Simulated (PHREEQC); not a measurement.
Make-up at 75 °C: 0.052 mol HF, 7.9e-05 mol (NH4)2SiF6 and 0.0015 mol HBF4 per kg of water. Closed to the air; pH follows from the charge balance.

Equilibrium calculation in PHREEQC: ion-association model, phreeqc.dat.

Problem. Give the saturation index SI = log(IAP/K) of SiO2(a) (SiO2), Chalcedony (SiO2), before anything precipitates. Which could form?

Solution. SiO2(a) -5.52; Chalcedony -4.82. All of them are undersaturated. (pH 2.34.)

At this temperature some constants are extrapolated from 25 °C, and those without enthalpy data are left unchanged. SiF6-2 is the database's only silicon fluoride. Real BF4- forms and hydrolyses slowly; the run takes it at equilibrium.
